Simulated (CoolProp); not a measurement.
A single-stage vapour-compression cycle with the fluid: evaporating at 289.15 K (dew point), condensing at 324.15 K (bubble point), superheat 0 K, subcooling 8 K, compressor efficiency 0.7, no pressure losses. The same conditions are run with several fluids, on thermodynamics alone (safety and materials aside).

The numbers come from the reference Helmholtz-energy equation of state of each fluid (propylene: Lemmon 2013; R114: Platzer 1990; R1336mzz(Z): McLinden 2020; R1132(E): Akasaka 2024; isopentane: Lemmon 2006; R11: Jacobsen 1992) in CoolProp. The equations of Platzer and Polt are older, rougher fits.

```json
[
 {"fluid": "propylene", "cooling COP": "4.90", "pressure ratio": "2.29", "discharge temperature (K)": "338.9", "refrigerating effect (kJ/kg)": "278", "volumetric capacity (kJ/m³)": "5360"},
 {"fluid": "R114", "cooling COP": "5.18", "pressure ratio": "2.89", "discharge temperature (K)": "324.1", "refrigerating effect (kJ/kg)": "104", "volumetric capacity (kJ/m³)": "1250"},
 {"fluid": "R1336mzz(Z)", "cooling COP": "5.27", "pressure ratio": "3.62", "discharge temperature (K)": "324.1", "refrigerating effect (kJ/kg)": "139", "volumetric capacity (kJ/m³)": "501"},
 {"fluid": "R1132(E)", "cooling COP": "4.69", "pressure ratio": "2.36", "discharge temperature (K)": "344.9", "refrigerating effect (kJ/kg)": "177", "volumetric capacity (kJ/m³)": "7650"},
 {"fluid": "isopentane", "cooling COP": "5.31", "pressure ratio": "3.20", "discharge temperature (K)": "324.7", "refrigerating effect (kJ/kg)": "290", "volumetric capacity (kJ/m³)": "594"},
 {"fluid": "R11", "cooling COP": "5.44", "pressure ratio": "3.18", "discharge temperature (K)": "342.3", "refrigerating effect (kJ/kg)": "160", "volumetric capacity (kJ/m³)": "722"}
]
```

The compression ends wet for: R114; R1336mzz(Z).
